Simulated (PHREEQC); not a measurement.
Copper plating or etch bath: speciation

Solution (20 °C): 0.04 mol/kgw Cu(NO3)2, 0.029 mol/kgw HNO3 and 0.14 mol/kgw Na2SO4. Closed to the air; pH follows from the charge balance.

The numbers come from PHREEQC with the ion-association model, wateq4f.dat.

Task: Give the saturation index SI = log(IAP/K) of Mirabilite (Na2SO4:10H2O), Tenorite (CuO), Chalcanthite (CuSO4:5H2O), before anything precipitates. Which could form?

Result: Mirabilite -1.90; Tenorite -5.87; Chalcanthite -1.35. All of them are undersaturated. (pH 2.09.)
